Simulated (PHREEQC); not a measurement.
Part of a PHREEQC output (ion-association model, wateq4f.dat) (species under 1e-09 mol/kgw left out):

```
Initial solution 1.

-----------------------------Solution composition------------------------------

	Elements           Molality       Moles

	Cl                5.000e-04   5.000e-04
	Na                2.400e-03   2.400e-03
	S(-2)             2.400e-03   2.400e-03
	Zn                1.400e-04   1.400e-04

----------------------------Description of solution----------------------------

                                       pH  =   7.852      Charge balance
                                       pe  =   4.000
                        Activity of water  =   1.000
                 Ionic strength (mol/kgw)  =   2.400e-03
                       Mass of water (kg)  =   1.000e+00
                 Total alkalinity (eq/kg)  =   2.180e-03
                       Temperature (°C)  =  25.00
                  Electrical balance (eq)  =   2.955e-18
 Percent error, 100*(Cat-|An|)/(Cat+|An|)  =   0.00
                               Iterations  =  10
                                  Total H  = 1.110151e+02
                                  Total O  = 5.550622e+01

----------------------------Distribution of species----------------------------

                                               Log       Log       Log    mole V
   Species          Molality    Activity  Molality  Activity     Gamma  cm³/mol

   OH-             7.511e-07   7.113e-07    -6.124    -6.148    -0.024     (0)
   H+              1.480e-08   1.407e-08    -7.830    -7.852    -0.022      0.00
   H2O             5.551e+01   9.999e-01     1.744    -0.000     0.000     18.07
Cl            5.000e-04
   Cl-             5.000e-04   4.735e-04    -3.301    -3.325    -0.024     (0)
Na            2.400e-03
   Na+             2.400e-03   2.275e-03    -2.620    -2.643    -0.023     (0)
S(-2)         2.400e-03
   HS-             1.895e-03   1.795e-03    -2.722    -2.746    -0.024     (0)
   H2S             2.208e-04   2.209e-04    -3.656    -3.656     0.000     (0)
   Zn(HS)2         1.363e-04   1.363e-04    -3.866    -3.865     0.000     (0)
   Zn(HS)3-        3.734e-06   3.537e-06    -5.428    -5.451    -0.023     (0)
   S-2             1.906e-08   1.541e-08    -7.720    -7.812    -0.093     (0)
Zn            1.400e-04
   Zn(HS)2         1.363e-04   1.363e-04    -3.866    -3.865     0.000     (0)
   Zn(HS)3-        3.734e-06   3.537e-06    -5.428    -5.451    -0.023     (0)

------------------------------Saturation indices-------------------------------

  Phase               SI** log IAP   log K(298 K,   1 atm)

  H2(g)           -23.70    -26.85   -3.15  H2
  H2O(g)           -1.51     -0.00    1.51  H2O
  H2S(g)           -2.66     -3.66   -1.00  H2S
  Halite           -7.55     -5.97    1.58  NaCl
  O2(g)           -35.78    -38.67   -2.89  O2
  Sphalerite        3.41     -8.21  -11.62  ZnS
  Sulfur           15.21      0.19  -15.03  S
  Wurtzite          1.47     -8.21   -9.68  ZnS
  Zincite(c)       -8.75      2.39   11.14  ZnO
  Zn(OH)2-a       -10.06      2.39   12.45  Zn(OH)2
  Zn(OH)2-b        -9.36      2.39   11.75  Zn(OH)2
  Zn(OH)2-c        -9.81      2.39   12.20  Zn(OH)2
  Zn(OH)2-e        -9.11      2.39   11.50  Zn(OH)2
  Zn(OH)2-g        -9.32      2.39   11.71  Zn(OH)2
  Zn2(OH)3Cl      -21.60     -6.40   15.20  Zn2(OH)3Cl
  Zn5(OH)8Cl2     -48.90    -10.40   38.50  Zn5(OH)8Cl2
  ZnCl2           -26.99    -19.96    7.03  ZnCl2
  ZnMetal         -47.07    -21.31   25.76  Zn
  ZnO(a)           -8.92      2.39   11.31  ZnO
  ZnS(a)            0.84     -8.21   -9.05  ZnS

**For a gas, SI = log10(fugacity). Fugacity = pressure * phi / 1 atm.
  For ideal gases, phi = 1.
```

Problem. What share of the Zn does its main species hold, and what mean charge does dissolved Zn carry?

Solution. Zn(HS)2 holds 97 % of the Zn; over all its species the charge per Zn is -0.03.

No solid was allowed to form. Examples of supersaturated solids here: ZnS(a), Sphalerite (slow to form). Others may be too. The polysulfide entries of wateq4f.dat were taken out for this run. Rows of some solids may be left out of the saturation table. The pe isn't typed and stays at its default of 4, so the indices of metals, sulfur and redox gases mean little.
